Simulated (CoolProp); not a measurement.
A single-stage vapour-compression cycle with the fluid: evaporating at 228.15 K (dew point), condensing at 257.15 K (bubble point), superheat 2 K, subcooling 8 K, compressor efficiency 0.65, no pressure losses. The same conditions are run with several fluids, on thermodynamics alone (safety and materials aside).

Model: reference Helmholtz-energy equation of state of each fluid (hydrogen chloride: Thol 2018; carbonyl sulfide: Lemmon 2006; R1123: Akasaka 2020; R1234yf: Lemmon 2022; CH2F2 (R32): Tillner-Roth 1997; R134a: Tillner-Roth 1994), in CoolProp.

```
fluid              cooling COP  pressure ratio  discharge temperature (K)  refrigerating effect (kJ/kg)  volumetric capacity (kJ/m³)
-----------------  -----------  --------------  -------------------------  ----------------------------  ---------------------------
hydrogen chloride          ___            2.61                      329.9                           359                         4830
carbonyl sulfide           ___            3.06                      321.4                           ___                         1170
R1123                      ___             ___                      286.5                           187                         1860
R1234yf                   4.83            3.65                        ___                           165                          489
CH2F2 (R32)               4.66            3.35                      322.9                           342                         1380
R134a                     4.84             ___                      287.6                           204                          434
```

**Question.** What belongs in the gaps?

**Answer.** 
- hydrogen chloride, cooling COP: 4.49
- carbonyl sulfide, cooling COP: 4.72
- carbonyl sulfide, refrigerating effect (kJ/kg): 281
- R1123, cooling COP: 4.73
- R1123, pressure ratio: 3.01
- R1234yf, discharge temperature (K): 275.5
- R134a, pressure ratio: 4.02
